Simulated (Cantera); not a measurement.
A perfectly stirred reactor is fed with 2.51 % C2H6, 0.908 % O2, 96.6 % N2, at 130000 Pa; it is held at 1350 K, and followed from long to short residence time.

Cantera simulation using GRI-Mech 3.0 (53 species, 325 reactions); the numbers are that mechanism's predictions, not measurements. GRI-Mech 3.0 stops at C3 and has no aromatics, soot or wall deposition, so with more carbon than oxygen in the feed, carbon stays in small species such as C2H2 where larger ones or solid carbon would form.

One state of this run: x C2H6 = 0.000169; x O2 = 0.000346; x CH3 = 1.50e-5; x NO = 7.46e-10; x N2O = 5.82e-10; x OH = 1.62e-8. x: mole fraction; the columns are a selection and need not sum to one.

### Question
Which value of τ (s) does it belong to?
A) 0.47
B) 0.0016
C) 0.016
D) 0.15

### Answer
A, 0.47
